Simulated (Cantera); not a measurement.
A Cantera script and what it prints.

```python
import numpy as np
import cantera as ct

gas_names = [...]  # 148 gases of nasa_gas.yaml made of Al, C, H, N, O
cond_names = """
    AL(cr) AL(L) ALN(s) AL2O3(a) AL2O3(L) C(gr) C6H6(L) C7H8(L) C8H18(L),n-octa H2O(s) H2O(L)
""".split()


# ... load() reads the species with a 1 bar reference pressure and builds the phases ...
atoms = {
    'Al': {'AL': 1},
    'NH3': {'N': 1, 'H': 3},
    'CO': {'C': 1, 'O': 1},
}
top_T = {'ALN(s)': 2750, 'C(gr)': 4500}  # K; cautious upper limits of use, not melting points


# ... equilibrate(T, P, feed) seeds the gas with the atoms and calls Mixture.equilibrate('TP', solver="vcs", rtol=1e-11, max_steps=5000) ...
results = []
feed = {'Al': 1, 'NH3': 9.8, 'CO': 58}  # mol
P = 101325  # Pa
for T in [650, 750, 850, 950, 1050, 1150, 1250, 1350, 1450, 1550, 1650]:
    mix = equilibrate(T, P, feed)
    results.append((T, P, feed, dict(zip(mix.species_names, mix.species_moles))))
    x = sorted(zip(gas.X, gas.species_names), reverse=True)
    print(f"T = {T:g} K  P = {P:g} Pa  gas = {mix.phase_moles(0):.4g} mol")
    print("   x: " + "  ".join(f"{s} {v:.3e}" for v, s in x if v > 0.0001))
    print("   condensed (mol): " + ("  ".join(f"{mix.phase(i).name} {mix.phase_moles(i):.4g}"
          for i in range(1, mix.n_phases) if mix.phase_moles(i) > 1e-12) or "none"))
```

Output:

```
T = 650 K  P = 101325 Pa  gas = 41.18 mol
   x: CO2 5.436e-01  H2O 2.811e-01  N2 1.190e-01  H2 2.960e-02  CH4 2.310e-02  CO 3.673e-03
   condensed (mol): AL2O3(a) 0.5  C(gr) 34.51
T = 750 K  P = 101325 Pa  gas = 42.85 mol
   x: CO2 5.321e-01  H2O 2.236e-01  N2 1.143e-01  H2 7.900e-02  CO 3.072e-02  CH4 2.020e-02
   condensed (mol): AL2O3(a) 0.5  C(gr) 33.02
T = 850 K  P = 101325 Pa  gas = 47.23 mol
   x: CO2 4.534e-01  H2O 1.452e-01  CO 1.441e-01  H2 1.409e-01  N2 1.037e-01  CH4 1.252e-02
   condensed (mol): AL2O3(a) 0.5  C(gr) 29.18
T = 950 K  P = 101325 Pa  gas = 56.87 mol
   x: CO 3.956e-01  CO2 2.653e-01  H2 1.801e-01  N2 8.616e-02  H2O 6.740e-02  CH4 5.506e-03
   condensed (mol): AL2O3(a) 0.5  C(gr) 20.11
T = 1050 K  P = 101325 Pa  gas = 68.56 mol
   x: CO 6.302e-01  H2 1.884e-01  CO2 8.602e-02  N2 7.146e-02  H2O 2.184e-02  CH4 2.060e-03
   condensed (mol): AL2O3(a) 0.5  C(gr) 8.754
T = 1150 K  P = 101325 Pa  gas = 74.04 mol
   x: CO 7.157e-01  H2 1.903e-01  N2 6.617e-02  CO2 2.047e-02  H2O 6.473e-03  CH4 8.591e-04
   condensed (mol): AL2O3(a) 0.5  C(gr) 3.431
T = 1250 K  P = 101325 Pa  gas = 75.51 mol
   x: CO 7.356e-01  H2 1.917e-01  N2 6.489e-02  CO2 5.276e-03  H2O 2.152e-03  CH4 4.094e-04
   condensed (mol): AL2O3(a) 0.5  C(gr) 2.029
T = 1350 K  P = 101325 Pa  gas = 75.9 mol
   x: CO 7.404e-01  H2 1.924e-01  N2 6.454e-02  CO2 1.619e-03  H2O 8.270e-04  CH4 2.162e-04
   condensed (mol): AL2O3(a) 0.5  C(gr) 1.666
T = 1450 K  P = 101325 Pa  gas = 76.02 mol
   x: CO 7.417e-01  H2 1.927e-01  N2 6.442e-02  CO2 5.847e-04  H2O 3.614e-04  CH4 1.243e-04
   condensed (mol): AL2O3(a) 0.5  C(gr) 1.556
T = 1550 K  P = 101325 Pa  gas = 76.06 mol
   x: CO 7.421e-01  H2 1.928e-01  N2 6.434e-02  CO2 2.418e-04  H2O 1.757e-04  HCN 1.656e-04
   condensed (mol): AL2O3(a) 0.5  C(gr) 1.513
T = 1650 K  P = 101325 Pa  gas = 76.08 mol
   x: CO 7.423e-01  H2 1.928e-01  N2 6.425e-02  HCN 3.075e-04  CO2 1.118e-04
   condensed (mol): AL2O3(a) 0.5  C(gr) 1.486
```

These are equilibrium values from Cantera (NASA tables, ideal gas, pure condensed phases), not measurements of a reactor.
